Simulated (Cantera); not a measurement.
What does this Cantera script print?

```python
import numpy as np
import cantera as ct

gas_names = """
    C CCL CCL2 CCL3 CCL4 CH CHCL CHCL3 CH2 CH2CL2 CH3 CH3CL CH4 C2 C2CL2 C2CL4 C2CL6 C2H C2HCL
    C2H2,acetylene C2H2,vinylidene C2H3,vinyl C2H4 C2H5 C2H6 C3 C3H3,propargyl C3H4,allene C3H4,propyne
    C3H4,cyclo- C3H5,allyl C3H6,propylene C3H6,cyclo- C3H7,n-propyl C3H7,i-propyl C3H8 C4 C4H2
    C4H4,1,3-cyclo- C4H6,butadiene C4H6,2-butyne C4H6,cyclo- C4H8,1-butene C4H8,cis2-buten
    C4H8,tr2-butene C4H8,isobutene C4H8,cyclo- C4H9,n-butyl C4H9,i-butyl C4H9,s-butyl C4H9,t-butyl
    C4H10,isobutane C4H10,n-butane C5 C5H6,1,3cyclo- C5H8,cyclo- C5H10,1-pentene C5H10,cyclo-
    C5H11,pentyl C5H11,t-pentyl C5H12,n-pentane C5H12,i-pentane CH3C(CH3)2CH3 C6H2 C6H5,phenyl C6H6
    C6H10,cyclo- C6H12,1-hexene C6H12,cyclo- C6H13,n-hexyl C7H7,benzyl C7H8 C7H14,1-heptene
    C7H15,n-heptyl C7H16,n-heptane C8H8,styrene C8H10,ethylbenz C8H16,1-octene C8H17,n-octyl
    C8H18,isooctane C8H18,n-octane C9H19,n-nonyl C10H8,naphthale C10H21,n-decyl C12H9,o-bipheny
    C12H10,bipheny CL CL2 H HCL H2 Si SiC SiC2 SiC4H12 SiCL SiCL2 SiCL3 SiCL4 SiH SiHCL3 SiH2 SiH2CL2
    SiH3 SiH3CL SiH4 Si2 Si2C Si3
""".split()
cond_names = """
    C(gr) C6H6(L) C7H8(L) C8H18(L),n-octa Si(cr) Si(L) SiC(b)
""".split()


def load(file, names, dense=False):
    # The tables refer to 1 bar. Condensed volumes are neglected.
    table = {s.name: s for s in ct.Species.list_from_file(file)}
    out = []
    for n in names:
        d = dict(table[n].input_data)
        d["thermo"] = dict(d["thermo"], **{"reference-pressure": 1e5})
        if dense:
            d["equation-of-state"] = {"model": "constant-volume", "density": "1e6 g/cm^3"}
        out.append(ct.Species.from_dict(d))
    return out


gas = ct.Solution(thermo="ideal-gas", species=load("nasa_gas.yaml", gas_names))
cond = {s.name: ct.Solution(thermo="fixed-stoichiometry", species=[s], name=s.name)
        for s in load("nasa_condensed.yaml", cond_names, dense=True)}
atoms = {
    'CH3SiCl3': {'C': 1, 'H': 3, 'Si': 1, 'CL': 3},
    'H2': {'H': 2},
}
top_T = {'C(gr)': 4500, 'SiC(b)': 3050}  # K; cautious upper limits of use, not melting points


def equilibrate(T, P, feed):
    n = {}
    for name, mol in feed.items():
        for a, k in atoms[name].items():
            n[a] = n.get(a, 0.0) + k * mol
    gas.TPX = T, P, n
    mass = sum(n.values()) * gas.mean_molecular_weight
    gas.equilibrate("TP")
    valid = [c for c in cond.values() if c.min_temp <= T <= top_T.get(c.name, c.max_temp)]
    mix = ct.Mixture([(gas, mass / gas.mean_molecular_weight)] + [(c, 0.0) for c in valid])
    mix.T, mix.P = T, P
    mix.equilibrate("TP", solver="vcs", rtol=1e-11, max_steps=5000)
    return mix


results = []
feed = {'CH3SiCl3': 1, 'H2': 460}  # mol
P = 2300  # Pa
for T in [1775, 1875, 1975, 2075, 2175, 2275, 2375, 2475]:
    mix = equilibrate(T, P, feed)
    results.append((T, P, feed, dict(zip(mix.species_names, mix.species_moles))))

top = {s: max(r[3][s] / sum(r[3][g] for g in gas_names) for r in results) for s in gas_names}
cols = sorted((s for s in top if top[s] > 1e-06), key=lambda s: -top[s])[:6]
seen = [c for c in cond_names if any(r[3].get(c, 0) > 1e-12 for r in results)]
print("log10 of partial pressures in bar; condensed amounts in mol")
print(f"{'T/K':>10s}" + "".join(f"{s[:9]:>10s}" for s in cols + seen))
for T, P, feed, n in results:
    ng = sum(n[g] for g in gas_names)
    print(f"{T:10.4g}" + "".join(f"{np.log10(max(n[s] / ng * P / 1e5, 1e-99)):10.3f}" for s in cols)
          + "".join(f"{n.get(c, 0):10.4g}" for c in seen))
```

It prints:

```
log10 of partial pressures in bar; condensed amounts in mol
       T/K        H2         H       HCL        Si C2H2,acet        CL    SiC(b)
      1775    -1.642    -4.359    -3.829    -6.736    -6.671    -6.661     0.989
      1875    -1.643    -4.005    -3.831    -6.019    -6.140    -6.314    0.9682
      1975    -1.645    -3.686    -3.834    -5.406    -5.604    -6.002     0.894
      2075    -1.649    -3.399    -3.839    -4.866    -5.097    -5.721    0.6526
      2175    -1.656    -3.140    -3.848    -4.408    -4.661    -5.468         0
      2275    -1.667    -2.904    -3.859    -4.377    -4.654    -5.238         0
      2375    -1.683    -2.692    -3.878    -4.367    -4.657    -5.033         0
      2475    -1.707    -2.501    -3.906    -4.369    -4.668    -4.850         0
```

Equilibrium computed with Cantera from the NASA thermochemical tables; the gas is ideal and each condensed phase is pure. The feed counts by its element totals alone. The tables' values for SiCl are old estimates; treat these amounts as uncertain. Gases not in the tables: Si2H6 and higher silanes.
